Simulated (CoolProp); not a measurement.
A single-stage vapour-compression cycle with R1123: evaporating at 266.15 K (dew point), condensing at 291.15 K (bubble point), superheat 8 K, subcooling 0 K, compressor efficiency 0.75, no pressure losses. Each further row changes one setting.

The numbers come from the reference Helmholtz-energy equation of state, Akasaka 2020 in CoolProp.

| case | cooling COP | pressure ratio | discharge temperature (K) | refrigerating effect (kJ/kg) | volumetric capacity (kJ/m³) |
|---|---|---|---|---|---|
| as stated | ? | 2.02 | 310.9 | 149 | 5510 |
| evaporating temperature 271.15 K | 8.55 | 1.74 | 308.4 | ? | ? |
| condensing temperature 286.15 K | 8.52 | ? | 303.8 | 157 | 5810 |
| subcooling 5 K | 6.93 | 2.02 | 310.9 | 157 | 5810 |
| superheat 18 K | 6.58 | 2.02 | ? | 159 | ? |
| compressor efficiency 0.65 | ? | 2.02 | ? | 149 | 5510 |

**Question.** What belongs in the gaps?

**Answer.** 
- as stated, cooling COP: 6.57
- evaporating temperature 271.15 K, refrigerating effect (kJ/kg): 151
- evaporating temperature 271.15 K, volumetric capacity (kJ/m³): 6520
- condensing temperature 286.15 K, pressure ratio: 1.78
- superheat 18 K, discharge temperature (K): 321.0
- superheat 18 K, volumetric capacity (kJ/m³): 5530
- compressor efficiency 0.65, cooling COP: 5.69
- compressor efficiency 0.65, discharge temperature (K): 314.1
